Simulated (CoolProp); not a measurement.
A single-stage vapour-compression cycle with the fluid: evaporating at 290.15 K (dew point), condensing at 330.15 K (bubble point), superheat 5 K, subcooling 5 K, compressor efficiency 0.7, no pressure losses. The same conditions are run with several fluids, on thermodynamics alone (safety and materials aside).

Values from CoolProp's reference Helmholtz-energy equation of state of each fluid (R134a: Tillner-Roth 1994; R245ca: Zhou 2016; R124: de Vries 1995; CF3OCH3 (HFE-143m): Akasaka 2012; sulfur dioxide: Gao 2016; R125: Lemmon 2005).

```csv
fluid,cooling COP,pressure ratio,discharge temperature (K),refrigerating effect (kJ/kg),volumetric capacity (kJ/m³)
R134a,4.14,3.01,[?],138,[?]
R245ca,4.45,4.12,339.0,164,[?]
R124,[?],3.12,340.5,114,2060
CF3OCH3 (HFE-143m),4.14,2.95,342.8,137,2870
sulfur dioxide,[?],3.42,409.3,318,[?]
R125,3.33,2.67,342.9,[?],4940
```

Question: Fill in the missing entries.

Answer: 
- R134a, discharge temperature (K): 346.8
- R134a, volumetric capacity (kJ/m³): 3400
- R245ca, volumetric capacity (kJ/m³): 673
- R124, cooling COP: 4.26
- sulfur dioxide, cooling COP: 4.43
- sulfur dioxide, volumetric capacity (kJ/m³): 2610
- R125, refrigerating effect (kJ/kg): 72.2
